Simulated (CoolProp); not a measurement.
A single-stage vapour-compression cycle with the fluid: evaporating at 203.15 K (dew point), condensing at 269.15 K (bubble point), superheat 8 K, subcooling 5 K, compressor efficiency 0.6, no pressure losses. The same conditions are run with several fluids, on thermodynamics alone (safety and materials aside).

The numbers come from the reference Helmholtz-energy equation of state of each fluid (R143a: Lemmon and Jacobsen 2000; ethane: Bücker 2006; R115: Lemmon 2016; CHF3 (R23): Penoncello 2003; R22: Kamei 1995) in CoolProp.

| fluid | cooling COP | pressure ratio | discharge temperature (K) | refrigerating effect (kJ/kg) | volumetric capacity (kJ/m³) |
|---|---|---|---|---|---|
| R143a | 1.41 | 18.3 | 348.1 | 165 | 241 |
| ethane | 1.29 | 8.66 | 361.2 | 304 | 1380 |
| R115 | 1.36 | 19.4 | 309.5 | 83.7 | 149 |
| CHF3 (R23) | 1.26 | 11.5 | 384.0 | 150 | 1230 |
| R22 | 1.43 | 21.3 | 412.9 | 189 | 192 |
